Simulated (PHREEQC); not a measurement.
Synthetic water in mg/L, 10 °C, pH 7.45, pe -1.5:

```json
[
 {"constituent": "Na", "mg/L": "15.8"},
 {"constituent": "K", "mg/L": "1.71"},
 {"constituent": "Ca", "mg/L": "6.53"},
 {"constituent": "Mg", "mg/L": "37"},
 {"constituent": "Cl", "mg/L": "81.9"},
 {"constituent": "S(6) as SO4", "mg/L": "14.4"},
 {"constituent": "Alkalinity as HCO3", "mg/L": "96.5"},
 {"constituent": "Zn", "mg/L": "0.921"},
 {"constituent": "Si as SiO2", "mg/L": "0.739"},
 {"constituent": "Sr", "mg/L": "0.393"},
 {"constituent": "B", "mg/L": "0.0275"},
 {"constituent": "Ba", "mg/L": "1.64"},
 {"constituent": "Mn(2)", "mg/L": "0.0243"}
]
```

Valence states are taken as typed.

The numbers come from PHREEQC with the ion-association model, phreeqc.dat.

Q: The ionic strength comes out as 0.00592 mol/kgw. What activity coefficients do Ca+2, Ba+2, CO3-2, Mg+2, Cl- get?

A: Ca+2 0.73, Ba+2 0.73, CO3-2 0.73, Mg+2 0.74, Cl- 0.92.

This is a speciation only: nothing precipitates in the calculation. The solution is supersaturated, for example in Barite, so a real one may precipitate; this is no full list. Away from 25 °C the constants follow the database's enthalpies or fits; those with neither stay at their 25 °C values. The database's zinc carbonate complexes are estimates, stronger than later reviews accept.
